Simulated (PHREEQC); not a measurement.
PHREEQC input (ion-association model, phreeqc.dat):

```
SOLUTION 1
  temp 25
  units mol/kgw
  pH 7 charge
  N(-3) 0.5
  Al 0.002
  Na 0.002
END
```

Output (species under 1e-12 mol/kgw left out):

```
Initial solution 1.

-----------------------------Solution composition------------------------------

	Elements           Molality       Moles

	Al                2.000e-03   2.000e-03
	N(-3)             5.000e-01   5.000e-01
	Na                2.000e-03   2.000e-03

----------------------------Description of solution----------------------------

                                       pH  =  11.470      Charge balance
                                       pe  =   4.000
    Specific Conductance (µS/cm,  25°C)  = 921
                        Density (g/cm³)  =   0.99377
                               Volume (L)  =   1.01514
                        Activity of water  =   0.991
                 Ionic strength (mol/kgw)  =   5.203e-03
                       Mass of water (kg)  =   1.000e+00
                 Total alkalinity (eq/kg)  =   5.080e-01
                       Temperature (°C)  =  25.00
                  Electrical balance (eq)  =   5.960e-13
 Percent error, 100*(Cat-|An|)/(Cat+|An|)  =   0.00
                               Iterations  =  12
                                  Total H  = 1.125268e+02
                                  Total O  = 5.551742e+01

----------------------------Distribution of species----------------------------

                                               Log       Log       Log    mole V
   Species          Molality    Activity  Molality  Activity     Gamma  cm³/mol

   OH-             3.203e-03   2.962e-03    -2.494    -2.528    -0.034     -4.06
   H+              3.633e-12   3.388e-12   -11.440   -11.470    -0.030      0.00
   H2O             5.551e+01   9.914e-01     1.744    -0.004     0.000     18.07
Al            2.000e-03
   Al(OH)4-        2.000e-03   1.853e-03    -2.699    -2.732    -0.033     (0)
   Al(OH)3         3.355e-09   3.359e-09    -8.474    -8.474     0.001     (0)
N(-3)         5.000e-01
   NH3             4.968e-01   4.974e-01    -0.304    -0.303     0.001     24.42
   NH4+            3.203e-03   2.957e-03    -2.494    -2.529    -0.035     18.00
Na            2.000e-03
   Na+             2.000e-03   1.853e-03    -2.699    -2.732    -0.033     -1.42

------------------------------Saturation indices-------------------------------

  Phase               SI** log IAP   log K(298 K,   1 atm)

  Al(OH)3(a)       -2.33      8.47   10.80  Al(OH)3
  Gibbsite          0.36      8.47    8.11  Al(OH)3
  H2(g)           -30.99    -34.09   -3.10  H2
  H2O(g)           -1.51     -0.00    1.50  H2O
  NH3(g)           -2.10     -0.30    1.80  NH3
  O2(g)           -21.31    -24.21   -2.89  O2

**For a gas, SI = log10(fugacity). Fugacity = pressure * phi / 1 atm.
  For ideal gases, phi = 1.
```

No solid was allowed to form. Examples of supersaturated solids here: Gibbsite (slow to form). Others may be too. Rows of some solids may be left out of the saturation table. The pe isn't typed and stays at its default of 4, so the indices of metals, sulfur and redox gases mean little. The printed conductance leaves out ions that have no diffusion coefficient in the database.
